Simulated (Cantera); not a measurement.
Feed: 1 mol acetone, 2.2 mol H2, 6.8 mol N2, equilibrated at 2848 K and 0.00290 bar.

Cantera equilibrium calculation (NASA polynomials, part measured and part estimated; ideal gas, pure solids and liquids). Candidate condensed phases: C, C6H6, C7H8, C8H18, H2O; 136 gas species. The feed counts by its element totals alone. Equilibrium is a limit: real reactors are often held back by kinetics, nucleation or transport.

Base state: H 0.442, N2 0.370, H2 0.0608, CO 0.0574, HCN 0.0224, C3 0.0186, CN 0.0144, C 0.00375 (mole fractions); condensed: gas only.

Task: What changes in the equilibrium state with this change: acetone replaced by CH4?

Result: 
```json
[
 {"species": "N2", "before": "0.370", "after": "0.454"},
 {"species": "H", "before": "0.442", "after": "0.437"},
 {"species": "H2", "before": "0.0608", "after": "0.0595"},
 {"species": "CO", "before": "0.0574", "after": "0"},
 {"species": "C3", "before": "0.0186", "after": "0.00816"},
 {"species": "HCN", "before": "0.0224", "after": "0.0187"},
 {"species": "CN", "before": "0.0144", "after": "0.0122"},
 {"species": "C5", "before": "0.000203", "after": "5.16e-5"},
 {"species": "C4H2", "before": "3.64e-5", "after": "1.19e-5"},
 {"species": "C4", "before": "3.92e-5", "after": "1.31e-5"},
 {"species": "C2H2 (acetylene)", "before": "0.00230", "after": "0.00130"},
 {"species": "C2H", "before": "0.00229", "after": "0.00131"}
]
```
